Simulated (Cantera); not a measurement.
**Ignition delay**

Mixture: 12.8 % C₂H₄, 18.3 % O₂, 68.8 % N₂, equivalence ratio 2.1, at 2800000 Pa, adiabatic and at constant pressure. Ignition delay is the time to a rise of 400 K.

Cantera simulation using GRI-Mech 3.0 (53 species, 325 reactions); the numbers are that mechanism's predictions, not measurements. GRI-Mech 3.0 was tuned for natural gas; its chemistry of ethylene as a main component is partial and can be far from experiment. The pressure lies above the range GRI-Mech 3.0 was tuned for (to about 10 atm).

| T0 (K) | delay (ms) |
|---|---|
| 1123 | 3.62 |
| 1223 | 0.531 |
| 1323 | 0.0675 |
| 1423 | 0.0112 |
| 1523 | 0.00283 |
| 1623 | 0.00120 |
| 1723 | 0.000702 |
| 1823 | 0.000479 |
| 1923 | 0.000356 |
| 2023 | 0.000279 |

```json
{
  "apparent activation energy between 1823 and 2023 K": "83 kJ/mol"
}
```
